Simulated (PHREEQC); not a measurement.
PHREEQC input (ion-association model, wateq4f.dat):

```
SOLUTION 1
  temp 62
  units mmol/kgw
  pH 7 charge
  Cl 14
  Pb 7
  N(5) 2.1
END
```

Output:

```
Initial solution 1.

-----------------------------Solution composition------------------------------

	Elements           Molality       Moles

	Cl                1.400e-02   1.400e-02
	N(5)              2.100e-03   2.100e-03
	Pb                7.000e-03   7.000e-03

----------------------------Description of solution----------------------------

                                       pH  =   2.730      Charge balance
                                       pe  =   4.000
                        Activity of water  =   1.000
                 Ionic strength (mol/kgw)  =   1.782e-02
                       Mass of water (kg)  =   1.000e+00
                 Total alkalinity (eq/kg)  =  -2.100e-03
                       Temperature (°C)  =  62.00
                  Electrical balance (eq)  =   4.351e-13
 Percent error, 100*(Cat-|An|)/(Cat+|An|)  =   0.00
                               Iterations  =   9
                                  Total H  = 1.110145e+02
                                  Total O  = 5.551252e+01

----------------------------Distribution of species----------------------------

                                               Log       Log       Log    mole V
   Species          Molality    Activity  Molality  Activity     Gamma  cm³/mol

   H+              2.100e-03   1.862e-03    -2.678    -2.730    -0.052      0.00
   OH-             6.405e-11   5.537e-11   -10.193   -10.257    -0.063     (0)
   H2O             5.551e+01   9.996e-01     1.744    -0.000     0.000     18.34
Cl            1.400e-02
   Cl-             1.142e-02   9.880e-03    -1.942    -2.005    -0.063     (0)
   PbCl+           2.539e-03   2.203e-03    -2.595    -2.657    -0.062     (0)
   PbCl2           1.858e-05   1.865e-05    -4.731    -4.729     0.002     (0)
   PbCl3-          2.067e-07   1.794e-07    -6.685    -6.746    -0.062     (0)
   PbCl4-2         1.928e-09   1.093e-09    -8.715    -8.961    -0.247     (0)
H(0)          3.524e-17
   H2              1.762e-17   1.769e-17   -16.754   -16.752     0.002     (0)
N(5)          2.100e-03
   NO3-            2.026e-03   1.746e-03    -2.693    -2.758    -0.065     (0)
   PbNO3+          7.372e-05   6.397e-05    -4.132    -4.194    -0.062     (0)
O(0)          0.000e+00
   O2              0.000e+00   0.000e+00   -48.255   -48.253     0.002     (0)
Pb            7.000e-03
   Pb+2            4.369e-03   2.476e-03    -2.360    -2.606    -0.247     (0)
   PbCl+           2.539e-03   2.203e-03    -2.595    -2.657    -0.062     (0)
   PbNO3+          7.372e-05   6.397e-05    -4.132    -4.194    -0.062     (0)
   PbCl2           1.858e-05   1.865e-05    -4.731    -4.729     0.002     (0)
   PbCl3-          2.067e-07   1.794e-07    -6.685    -6.746    -0.062     (0)
   PbOH+           2.987e-08   2.592e-08    -7.525    -7.586    -0.062     (0)
   Pb2OH+3         5.154e-09   1.437e-09    -8.288    -8.843    -0.555     (0)
   PbCl4-2         1.928e-09   1.093e-09    -8.715    -8.961    -0.247     (0)
   Pb(OH)2         5.390e-15   5.412e-15   -14.268   -14.267     0.002     (0)
   Pb3(OH)4+2      4.088e-19   2.317e-19   -18.388   -18.635    -0.247     (0)
   Pb(OH)3-        3.844e-23   3.336e-23   -22.415   -22.477    -0.062     (0)
   Pb(OH)4-2       7.237e-32   4.102e-32   -31.140   -31.387    -0.247     (0)

------------------------------Saturation indices-------------------------------

  Phase               SI** log IAP   log K(335 K,   1 atm)

  Cotunnite        -2.30     -6.62   -4.32  PbCl2
  H2(g)           -13.46    -16.75   -3.29  H2
  H2O(g)           -0.66     -0.00    0.66  H2O
  Litharge         -8.54      2.85   11.39  PbO
  Massicot         -8.70      2.85   11.55  PbO
  Minium          -43.35     22.02   65.37  Pb3O4
  O2(g)           -45.18    -48.25   -3.07  O2
  Pb(OH)2          -4.16      2.85    7.02  Pb(OH)2
  Pb2O(OH)2       -20.49      5.71   26.20  PbO:Pb(OH)2
  Pb2O3           -41.87     19.17   61.04  Pb2O3
  PbMetal         -14.91    -10.61    4.30  Pb
  PbO:0.3H2O      -10.13      2.85   12.98  PbO:0.33H2O
  Plattnerite     -27.26     16.31   43.58  PbO2

**For a gas, SI = log10(fugacity). Fugacity = pressure * phi / 1 atm.
  For ideal gases, phi = 1.
```

This is a speciation only: nothing precipitates in the calculation. At this temperature some constants are extrapolated from 25 °C, and those without enthalpy data are left unchanged. Rows of some solids may be left out of the saturation table. The pe isn't typed and stays at its default of 4, so the indices of metals, sulfur and redox gases mean little. Solids whose constants lack an enthalpy keep their 25 °C log K in the table.
